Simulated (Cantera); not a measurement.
Standard-state values (1 bar) from the NASA 1993 polynomials, evaluated with Cantera. Values are per mole of reaction as written; species without (g) are pure solids or liquids, kept so even where they would boil at 1 bar.

SiCl₂(g) → 2 Cl(g) + Si, with ΔH° = 411.2 kJ and ΔS° = 67.9 J/K at 300 K.

### Question
How far is the shortcut ΔG° ≈ ΔH°(300 K) − T·ΔS°(300 K) from the full temperature-dependent value at 800, 900, 1000, 1100, 1200, 1300, 1400, 1500, 1600, 1700, 1800 K?

### Answer
| T (K) | shortcut (kJ) | full (kJ) | difference (kJ) | difference in log10 K | condensed phases |
|---|---|---|---|---|---|
| 800 | 356.9 | 353.1 | 3.8 | -0.25 | Si(s) |
| 900 | 350.1 | 344.9 | 5.2 | -0.30 | Si(s) |
| 1000 | 343.3 | 336.6 | 6.7 | -0.35 | Si(s) |
| 1100 | 336.5 | 328.1 | 8.4 | -0.40 | Si(s) |
| 1200 | 329.7 | 319.5 | 10.3 | -0.45 | Si(s) |
| 1300 | 322.9 | 310.8 | 12.2 | -0.49 | Si(s) |
| 1400 | 316.1 | 301.9 | 14.2 | -0.53 | Si(s) |
| 1500 | 309.4 | 293.0 | 16.4 | -0.57 | Si(s) |
| 1600 | 302.6 | 284.0 | 18.6 | -0.61 | Si(s) |
| 1700 | 295.8 | 274.6 | 21.2 | -0.65 | Si(l) |
| 1800 | 289.0 | 262.4 | 26.6 | -0.77 | Si(l) |
The shortcut ignores heat capacities and the phase changes listed.
